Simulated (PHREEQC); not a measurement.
PHREEQC input (ion-association model, wateq4f.dat):

```
SOLUTION 1
  temp 73
  units mol/kgw
  pH 7 charge
  S(6) 0.25
  Mn(2) 0.25
  Cl 0.0044
  Zn 0.0022
  F 0.00022
  Na 0.00022
END
```

Output (species under 1e-08 mol/kgw left out):

```
Initial solution 1.

-----------------------------Solution composition------------------------------

	Elements           Molality       Moles

	Cl                4.400e-03   4.400e-03
	F                 2.200e-04   2.200e-04
	Mn(2)             2.500e-01   2.500e-01
	Na                2.200e-04   2.200e-04
	S(6)              2.500e-01   2.500e-01
	Zn                2.200e-03   2.200e-03

----------------------------Description of solution----------------------------

                                       pH  =   5.771      Charge balance
                                       pe  =   4.000
                        Activity of water  =   0.994
                 Ionic strength (mol/kgw)  =   3.817e-01
                       Mass of water (kg)  =   1.000e+00
                 Total alkalinity (eq/kg)  =  -2.602e-15
                       Temperature (°C)  =  73.00
                  Electrical balance (eq)  =  -1.764e-14
 Percent error, 100*(Cat-|An|)/(Cat+|An|)  =  -0.00
                               Iterations  =  19
                                  Total H  = 1.110125e+02
                                  Total O  = 5.650624e+01

----------------------------Distribution of species----------------------------

                                               Log       Log       Log    mole V
   Species          Molality    Activity  Molality  Activity     Gamma  cm³/mol

   H+              2.240e-06   1.696e-06    -5.650    -5.771    -0.121      0.00
   OH-             1.655e-07   1.042e-07    -6.781    -6.982    -0.201     (0)
   H2O             5.551e+01   9.940e-01     1.744    -0.003     0.000     18.46
Cl            4.400e-03
   Cl-             4.032e-03   2.573e-03    -2.394    -2.590    -0.195     (0)
   MnCl+           3.554e-04   2.402e-04    -3.449    -3.619    -0.170     (0)
   ZnCl+           1.169e-05   7.555e-06    -4.932    -5.122    -0.189     (0)
   MnCl2           2.471e-07   2.698e-07    -6.607    -6.569     0.038     (0)
   ZnCl2           2.201e-08   2.403e-08    -7.657    -7.619     0.038     (0)
F             2.200e-04
   F-              1.904e-04   1.199e-04    -3.720    -3.921    -0.201     (0)
   MnF+            2.813e-05   1.901e-05    -4.551    -4.721    -0.170     (0)
   HF              7.138e-07   7.793e-07    -6.146    -6.108     0.038     (0)
   ZnF+            7.092e-07   5.018e-07    -6.149    -6.299    -0.150     (0)
Mn(2)         2.500e-01
   MnSO4           1.546e-01   1.688e-01    -0.811    -0.773     0.038     (0)
   Mn+2            9.499e-02   2.292e-02    -1.022    -1.640    -0.618     (0)
   MnCl+           3.554e-04   2.402e-04    -3.449    -3.619    -0.170     (0)
   MnF+            2.813e-05   1.901e-05    -4.551    -4.721    -0.170     (0)
   MnOH+           1.486e-05   1.004e-05    -4.828    -4.998    -0.170     (0)
   MnCl2           2.471e-07   2.698e-07    -6.607    -6.569     0.038     (0)
Na            2.200e-04
   Na+             1.958e-04   1.352e-04    -3.708    -3.869    -0.161     (0)
   NaSO4-          2.416e-05   1.658e-05    -4.617    -4.780    -0.163     (0)
S(6)          2.500e-01
   MnSO4           1.546e-01   1.688e-01    -0.811    -0.773     0.038     (0)
   SO4-2           9.342e-02   1.882e-02    -1.030    -1.725    -0.696     (0)
   ZnSO4           9.789e-04   1.069e-03    -3.009    -2.971     0.038     (0)
   Zn(SO4)2-2      4.746e-04   1.190e-04    -3.324    -3.925    -0.601     (0)
   NaSO4-          2.416e-05   1.658e-05    -4.617    -4.780    -0.163     (0)
   HSO4-           1.576e-05   1.043e-05    -4.802    -4.982    -0.179     (0)
Zn            2.200e-03
   ZnSO4           9.789e-04   1.069e-03    -3.009    -2.971     0.038     (0)
   Zn+2            7.303e-04   1.762e-04    -3.136    -3.754    -0.618     (0)
   Zn(SO4)2-2      4.746e-04   1.190e-04    -3.324    -3.925    -0.601     (0)
   ZnCl+           1.169e-05   7.555e-06    -4.932    -5.122    -0.189     (0)
   ZnOH+           3.683e-06   2.606e-06    -5.434    -5.584    -0.150     (0)
   ZnF+            7.092e-07   5.018e-07    -6.149    -6.299    -0.150     (0)
   ZnCl2           2.201e-08   2.403e-08    -7.657    -7.619     0.038     (0)

------------------------------Saturation indices-------------------------------

  Phase               SI** log IAP   log K(346 K,   1 atm)

  Bianchite        -3.71     -5.49   -1.78  ZnSO4:6H2O
  Birnessite      -14.16     29.44   43.60  MnO2
  Goslarite        -3.87     -5.50   -1.62  ZnSO4:7H2O
  H2(g)           -19.54    -22.87   -3.33  H2
  H2O(g)           -0.44     -0.00    0.44  H2O
  Halite           -8.13     -6.46    1.68  NaCl
  Hausmannite      -1.57     49.24   50.80  Mn3O4
  Manganite        -5.67     19.67   25.34  MnOOH
  Mirabilite      -10.30     -9.49    0.82  Na2SO4:10H2O
  MnCl2:4H2O      -11.31     -6.83    4.48  MnCl2:4H2O
  MnSO4            -4.46     -3.37    1.10  MnSO4
  Nsutite         -13.13     29.44   42.56  MnO2
  O2(g)           -30.21    -33.30   -3.09  O2
  Pyrochroite      -5.30      9.90   15.20  Mn(OH)2
  Pyrolusite       -5.32     29.44   34.76  MnO2
  Thenardite       -9.23     -9.46   -0.24  Na2SO4
  Zincite(c)       -1.13      7.78    8.92  ZnO
  Zincosite        -6.54     -5.48    1.06  ZnSO4
  Zn(OH)2-a        -4.67      7.78   12.45  Zn(OH)2
  Zn(OH)2-b        -3.97      7.78   11.75  Zn(OH)2
  Zn(OH)2-c        -4.42      7.78   12.20  Zn(OH)2
  Zn(OH)2-e        -3.72      7.78   11.50  Zn(OH)2
  Zn(OH)2-g        -3.93      7.78   11.71  Zn(OH)2
  Zn2(OH)2SO4      -5.20      2.30    7.50  Zn2(OH)2SO4
  Zn2(OH)3Cl       -7.99      7.21   15.20  Zn2(OH)3Cl
  Zn3O(SO4)2      -15.89     -3.17   12.72  ZnO:2ZnSO4
  Zn4(OH)6SO4     -10.53     17.87   28.40  Zn4(OH)6SO4
  Zn5(OH)8Cl2     -16.30     22.20   38.50  Zn5(OH)8Cl2
  ZnCl2           -14.19     -8.93    5.25  ZnCl2
  ZnF2             -8.75    -11.60   -2.85  ZnF2
  ZnMetal         -33.77    -11.75   22.02  Zn
  ZnO(a)           -3.53      7.78   11.31  ZnO
  ZnSO4:H2O        -3.83     -5.48   -1.65  ZnSO4:H2O

**For a gas, SI = log10(fugacity). Fugacity = pressure * phi / 1 atm.
  For ideal gases, phi = 1.
```

Precipitation was switched off in this run. At this temperature some constants are extrapolated from 25 °C, and those without enthalpy data are left unchanged. Rows of some solids may be left out of the saturation table. The pe isn't typed and stays at its default of 4, so the indices of metals, sulfur and redox gases mean little. Solids whose constants lack an enthalpy keep their 25 °C log K in the table.
